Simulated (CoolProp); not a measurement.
A single-stage vapour-compression cycle with the fluid: evaporating at 259.15 K (dew point), condensing at 329.15 K (bubble point), superheat 5 K, subcooling 5 K, compressor efficiency 0.75, no pressure losses. The same conditions are run with several fluids, on thermodynamics alone (safety and materials aside).

Computed with CoolProp (reference Helmholtz-energy equation of state of each fluid (n-perfluoropentane: Gao 2022; chloromethane (R40): Thol 2014; CF3OCH3 (HFE-143m): Akasaka 2012; R507A: Lemmon 2003; R1233zd(E): Akasaka 2022; R21: Platzer 1990)). The equations of Platzer and Polt are older, rougher fits. Blends and air are pseudo-pure fits.

Q: Rank n-perfluoropentane, chloromethane (R40), CF3OCH3 (HFE-143m), R507A, R1233zd(E), R21 by cooling COP, highest first.

A: R21 (2.25), chloromethane (R40) (2.16), R1233zd(E) (2.14), CF3OCH3 (HFE-143m) (1.91), R507A (1.58), n-perfluoropentane (1.46)

```csv
fluid,pressure ratio,discharge temperature (K),refrigerating effect (kJ/kg),volumetric capacity (kJ/m³)
n-perfluoropentane,16.5,329.1,38.7,76.4
chloromethane (R40),8.46,438.4,316,1170
CF3OCH3 (HFE-143m),8.59,348.4,118,862
R507A,6.91,350.7,80.9,1590
R1233zd(E),13.9,350.9,136,207
R21,12.3,402.8,186,338
```

The compression ends wet for: n-perfluoropentane.
